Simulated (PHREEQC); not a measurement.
0.018 g of hydrous ferric oxide (600 m²/g; 0.2 weak and 0.005 strong sites per Fe, Dzombak-Morel constants, diffuse double layer) in 1 kg of water with 0.01 mol/kgw of an inert sodium salt and 0.012 mmol/kgw CuCl2, at 25 °C; the pH is set by adding NaOH or the inert anion's acid. Oxygen alone is held at its pressure in air (log pO2 = -0.68). The system is closed to CO2. Nothing may precipitate in this run.

Base run: PHREEQC, ion-association model, wateq4f.dat. Each further column changes one thing. The table gives Cu sorbed (%).

```tsv
pH	base	background salt from 0.01 to 0.001 mol/kgw	oxide from 0.018 to 0.09 g/kgw
3	0.0	0.0	0.0
3.5	0.0	0.0	0.1
4	0.2	0.1	0.9
5	5.9	4.9	25.4
5.5	17.4	15.4	58.7
6	44.8	41.0	88.6
6.5	74.9	71.6	98.0
7	88.6	86.3	99.5
8	89.7	88.9	99.6
8.5	88.9	88.6	99.6
9	88.0	88.3	99.6
```

In at least one series the solution becomes supersaturated in solids that the run did not let form, among them Tenorite. The database's constant for dissolved Cu(OH)2 is higher than later reviews accept. The oxide is taken as insoluble; below pH 4 it would dissolve.
